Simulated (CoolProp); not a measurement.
A simple Rankine cycle with acetone: condensing at 307.15 K, boiler at 0.466 MPa, turbine inlet 532.1 K, turbine efficiency 0.7, pump efficiency 0.8, no recuperator. Each further row changes one setting.

Model: reference Helmholtz-energy equation of state, Lemmon 2006, in CoolProp. It is a short technical equation, of lower accuracy than the large ones.

```json
[
 {"case": "as stated", "thermal efficiency (%)": "12.5", "net work (kJ/kg)": "111", "heat in (kJ/kg)": "891", "turbine exit temperature (K)": "467.7", "volume ratio over the turbine": "9.44"},
 {"case": "condensing temperature 299.15 K", "thermal efficiency (%)": "13.9", "net work (kJ/kg)": "126", "heat in (kJ/kg)": "908", "turbine exit temperature (K)": "459.4", "volume ratio over the turbine": "12.9"},
 {"case": "boiler pressure 0.326 MPa", "thermal efficiency (%)": "10.8", "net work (kJ/kg)": "96.4", "heat in (kJ/kg)": "894", "turbine exit temperature (K)": "477.7", "volume ratio over the turbine": "6.68"},
 {"case": "turbine efficiency 0.6", "thermal efficiency (%)": "10.7", "net work (kJ/kg)": "95.4", "heat in (kJ/kg)": "891", "turbine exit temperature (K)": "476.6", "volume ratio over the turbine": "9.62"}
]
```
